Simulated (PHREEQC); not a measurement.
PHREEQC input (ion-association model, wateq4f.dat):

```
SOLUTION 1
  temp 20
  units mol/kgw
  pH 7 charge
  Cl 0.95
  S(6) 0.042
  Zn 0.042
END
```

Output:

```
Initial solution 1.

-----------------------------Solution composition------------------------------

	Elements           Molality       Moles

	Cl                9.500e-01   9.500e-01
	S(6)              4.200e-02   4.200e-02
	Zn                4.200e-02   4.200e-02

----------------------------Description of solution----------------------------

                                       pH  =   0.168      Charge balance
                                       pe  =   4.000
                        Activity of water  =   0.968
                 Ionic strength (mol/kgw)  =   9.962e-01
                       Mass of water (kg)  =   1.000e+00
                 Total alkalinity (eq/kg)  =  -9.500e-01
                       Temperature (°C)  =  20.00
                  Electrical balance (eq)  =  -4.001e-14
 Percent error, 100*(Cat-|An|)/(Cat+|An|)  =  -0.00
                               Iterations  =  11
                                  Total H  = 1.119624e+02
                                  Total O  = 5.567422e+01

----------------------------Distribution of species----------------------------

                                               Log       Log       Log    mole V
   Species          Molality    Activity  Molality  Activity     Gamma  cm³/mol

   H+              9.110e-01   6.784e-01    -0.040    -0.168    -0.128      0.00
   OH-             1.665e-14   9.682e-15   -13.779   -14.014    -0.235     (0)
   H2O             5.551e+01   9.676e-01     1.744    -0.014     0.000     18.05
Cl            9.500e-01
   Cl-             9.137e-01   5.500e-01    -0.039    -0.260    -0.220     (0)
   ZnCl+           9.509e-03   5.747e-03    -2.022    -2.241    -0.219     (0)
   ZnCl3-          3.212e-03   1.941e-03    -2.493    -2.712    -0.219     (0)
   ZnCl4-2         3.000e-03   5.140e-04    -2.523    -3.289    -0.766     (0)
   ZnCl2           2.578e-03   3.243e-03    -2.589    -2.489     0.100     (0)
   ZnOHCl          1.003e-10   1.262e-10    -9.999    -9.899     0.100     (0)
H(0)          5.451e-12
   H2              2.725e-12   3.428e-12   -11.565   -11.465     0.100     (0)
O(0)          0.000e+00
   O2              0.000e+00   0.000e+00   -71.219   -71.120     0.100     (0)
S(6)          4.200e-02
   HSO4-           3.900e-02   2.437e-02    -1.409    -1.613    -0.204     (0)
   SO4-2           2.630e-03   4.111e-04    -2.580    -3.386    -0.806     (0)
   ZnSO4           3.580e-04   4.503e-04    -3.446    -3.347     0.100     (0)
   Zn(SO4)2-2      3.985e-06   1.565e-06    -5.400    -5.806    -0.406     (0)
Zn            4.200e-02
   Zn+2            2.334e-02   4.858e-03    -1.632    -2.314    -0.682     (0)
   ZnCl+           9.509e-03   5.747e-03    -2.022    -2.241    -0.219     (0)
   ZnCl3-          3.212e-03   1.941e-03    -2.493    -2.712    -0.219     (0)
   ZnCl4-2         3.000e-03   5.140e-04    -2.523    -3.289    -0.766     (0)
   ZnCl2           2.578e-03   3.243e-03    -2.589    -2.489     0.100     (0)
   ZnSO4           3.580e-04   4.503e-04    -3.446    -3.347     0.100     (0)
   Zn(SO4)2-2      3.985e-06   1.565e-06    -5.400    -5.806    -0.406     (0)
   ZnOHCl          1.003e-10   1.262e-10    -9.999    -9.899     0.100     (0)
   ZnOH+           6.525e-12   5.165e-12   -11.185   -11.287    -0.101     (0)
   Zn(OH)2         9.890e-20   1.244e-19   -19.005   -18.905     0.100     (0)
   Zn(OH)3-        7.087e-31   5.610e-31   -30.150   -30.251    -0.101     (0)
   Zn(OH)4-2       0.000e+00   0.000e+00   -42.491   -42.897    -0.406     (0)

------------------------------Saturation indices-------------------------------

  Phase               SI** log IAP   log K(293 K,   1 atm)

  Bianchite        -4.02     -5.79   -1.76  ZnSO4:6H2O
  Goslarite        -3.80     -5.80   -2.00  ZnSO4:7H2O
  H2(g)            -8.34    -11.46   -3.13  H2
  H2O(g)           -1.66     -0.01    1.64  H2O
  O2(g)           -68.27    -71.12   -2.85  O2
  Zincite(c)      -13.40     -1.99   11.41  ZnO
  Zincosite        -8.95     -5.70    3.25  ZnSO4
  Zn(OH)2-a       -14.46     -2.01   12.45  Zn(OH)2
  Zn(OH)2-b       -13.76     -2.01   11.75  Zn(OH)2
  Zn(OH)2-c       -14.21     -2.01   12.20  Zn(OH)2
  Zn(OH)2-e       -13.51     -2.01   11.50  Zn(OH)2
  Zn(OH)2-g       -13.72     -2.01   11.71  Zn(OH)2
  Zn2(OH)2SO4     -15.20     -7.70    7.50  Zn2(OH)2SO4
  Zn2(OH)3Cl      -19.62     -4.42   15.20  Zn2(OH)3Cl
  Zn3O(SO4)2      -33.19    -13.39   19.80  ZnO:2ZnSO4
  Zn4(OH)6SO4     -40.12    -11.72   28.40  Zn4(OH)6SO4
  Zn5(OH)8Cl2     -49.35    -10.85   38.50  Zn5(OH)8Cl2
  ZnCl2           -10.08     -2.83    7.25  ZnCl2
  ZnMetal         -36.53    -10.31   26.22  Zn
  ZnO(a)          -13.30     -1.99   11.31  ZnO
  ZnSO4:H2O        -5.28     -5.71   -0.44  ZnSO4:H2O

**For a gas, SI = log10(fugacity). Fugacity = pressure * phi / 1 atm.
  For ideal gases, phi = 1.
```

No solid was allowed to form. Ionic strength above about 0.7 mol/kgw puts this run outside the model's range. Rows of some solids may be left out of the saturation table. The pe isn't typed and stays at its default of 4, so the indices of metals, sulfur and redox gases mean little.
